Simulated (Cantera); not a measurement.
Counterflow diffusion flame

A counterflow diffusion flame at 101000 Pa, nozzles 20 mm apart: fuel side 100 % C2H6 at 525 K, oxidiser side 24.0 % O2, 76.0 % N2 at 773 K, fuel mass flux 1 times the oxidiser's; mixture-averaged transport, no radiation.

Model: GRI-Mech 3.0 (53 species, 325 reactions), integrated in Cantera. GRI-Mech 3.0 has no aromatics or soot, which form on the fuel side of real flames. The maximum strain rate includes the flame's own expansion and is several times the mean.

| oxidiser flux (kg/m²/s) | max strain (1/s) | mean strain (1/s) | T max (K) | peak x OH | peak x H | peak x NO | peak x CO | peak x C2H2 |
|---|---|---|---|---|---|---|---|---|
| 0.25 | 261 | 45.3 | 2347 | 0.0137 | 0.00673 | 0.000594 | 0.0957 | 0.0551 |
| 0.35 | 357 | 63.4 | 2324 | 0.0138 | 0.00717 | 0.000534 | 0.0944 | 0.0538 |
| 0.47 | 470 | 85.1 | 2304 | 0.0139 | 0.00756 | 0.000489 | 0.0933 | 0.0526 |
| 0.64 | 626 | 116 | 2284 | 0.0138 | 0.00797 | 0.000446 | 0.0922 | 0.0511 |
| 0.87 | 832 | 158 | 2266 | 0.0138 | 0.00839 | 0.000408 | 0.0912 | 0.0495 |
| 1.2 | 1120 | 217 | 2247 | 0.0136 | 0.00881 | 0.000369 | 0.0902 | 0.0478 |
| 1.6 | 1460 | 290 | 2229 | 0.0134 | 0.00913 | 0.000332 | 0.0893 | 0.0461 |
| 2.2 | 1950 | 398 | 2206 | 0.0131 | 0.00944 | 0.000290 | 0.0884 | 0.0439 |
| 3 | 2590 | 543 | 2182 | 0.0127 | 0.00966 | 0.000247 | 0.0878 | 0.0414 |
x: mole fraction; the columns are a selection and need not sum to one.
